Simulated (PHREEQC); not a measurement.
Synthetic water in mg/kgw, 25 °C, pH 6.38, pe 12.4:

```tsv
constituent	mg/kgw
Na	0.00677
K	6.83e-08
Ca	0.0758
Mg	0.00367
Cl	0.0645
S(6) as SO4	0.121
Alkalinity as HCO3	0.0162
F	6.06e-05
Pb	0.00252
Br	0.000416
```

Valence states are taken as typed.

The numbers come from PHREEQC with the ion-association model, wateq4f.dat.

Problem. Give the saturation index SI = log(IAP/K) of Pb(OH)2 (Pb(OH)2), Cerrusite (PbCO3), before anything precipitates. Which could form?

Solution. Pb(OH)2 -3.33; Cerrusite -4.94. All of them are undersaturated.

A positive SI says that a solid can form, not how fast.
